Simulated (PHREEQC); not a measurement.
Make-up at 25 °C: 0.7 mmol/kgw PbCl2, 37 mmol/kgw NaNO3 and 3.1 mmol/kgw Cu(NO3)2. Closed to the air; pH follows from the charge balance.

Equilibrium calculation in PHREEQC: ion-association model, wateq4f.dat.

| quantity | before | after |
|---|---|---|
| pH | 5.08 | 5.22 |
| Pb+2 (mol/kgw) | 0.000533 | 0.000294 |
| PbNO3+ (mol/kgw) | 0.000153 | 5.11e-5 |
| PbCl+ (mol/kgw) | 1.33e-5 | 4.45e-6 |
| PbOH+ (mol/kgw) | 6.89e-7 | 6.10e-7 |
| PbCl2 (mol/kgw) | 1.94e-8 | 3.59e-9 |
| SI of Pb(OH)2 (Pb(OH)2) | -1.61 | -1.50 |
| SI of Cotunnite (PbCl2) | -4.74 | -5.47 |

Which change was made?
(A) 0.036 mol/kgw CaCl2 added
(B) Cu(NO3)2 from 0.0031 to 0.0062 mol/kgw
(C) diluted 2-fold with water
(D) Cu(NO3)2 replaced by AgNO3 at the same molality
(E) NaNO3 from 0.037 to 0.0407 mol/kgw

C, diluted 2-fold with water

This is a speciation only: nothing precipitates in the calculation.
